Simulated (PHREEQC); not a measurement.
Make-up at 60 °C: 0.00023 mol Sr(OH)2, 0.00015 mol CuSO4 and 0.21 mol MgBr2 per kg of water. Closed to the air; pH follows from the charge balance.

Equilibrium calculation in PHREEQC: ion-association model, wateq4f.dat.

Question: Give the saturation index SI = log(IAP/K) of Tenorite (CuO), Cu(OH)2 (Cu(OH)2), Celestite (SrSO4), Brucite (Mg(OH)2), Epsomite (MgSO4:7H2O), before anything precipitates. Which could form?

Answer: Tenorite +3.20; Cu(OH)2 +2.18; Celestite -2.81; Brucite -0.66; Epsomite -4.68. Supersaturated: Tenorite, Cu(OH)2. (pH 7.68.)

Away from 25 °C the constants follow the database's enthalpies or fits; those with neither stay at their 25 °C values. The database's constant for dissolved Cu(OH)2 is higher than later reviews accept.

A positive SI says that a solid can form, not how fast.
